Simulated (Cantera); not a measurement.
Standard-state values (1 bar) from the NASA 1993 polynomials, evaluated with Cantera. Values are per mole of reaction as written; species without (g) are pure solids or liquids, kept so even where they would boil at 1 bar.

10 Cr + 3 NO2(g) + 2 NH3(g) ⇌ 5 Cr2N + 6 OH(g), with ΔH° = -402.1 kJ and ΔS° = 85.4 J/K at 300 K.

Problem. How far is the shortcut ΔG° ≈ ΔH°(300 K) − T·ΔS°(300 K) from the full temperature-dependent value at 1623, 1673, 1723, 1773, 1823, 1873 K?

Solution. 
| T (K) | shortcut (kJ) | full (kJ) | difference (kJ) | difference in log10 K |
|---|---|---|---|---|
| 1623 | -540.7 | -642.5 | 101.8 | -3.28 |
| 1673 | -545.0 | -651.8 | 106.9 | -3.34 |
| 1723 | -549.2 | -661.1 | 111.9 | -3.39 |
| 1773 | -553.5 | -670.4 | 116.9 | -3.45 |
| 1823 | -557.8 | -679.7 | 121.9 | -3.49 |
| 1873 | -562.0 | -688.9 | 126.9 | -3.54 |
The shortcut ignores the heat-capacity change of the reaction.
